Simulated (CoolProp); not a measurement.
The fluid at 378.45 K and 0.964 MPa (stagnation) flows isentropically through a choked orifice. The same conditions are run with several fluids, on thermodynamics alone (safety and materials aside).

The numbers come from the reference Helmholtz-energy equation of state of each fluid (R115: Lemmon 2016; R1234yf: Lemmon 2022; hydrogen sulfide: Lemmon 2006; oxygen: Schmidt 1985; R1132(E): Akasaka 2024) in CoolProp.

```csv
fluid,throat to inlet pressure ratio,mass flux (kg/(m² s)),throat temperature (K)
R115,0.600,4310,363.9
R1234yf,0.599,3730,362.7
hydrogen sulfide,0.543,2160,326.2
oxygen,0.529,2100,316.3
R1132(E),0.579,2820,352.2
```

Above 300 K oxygen's equation is extrapolated.
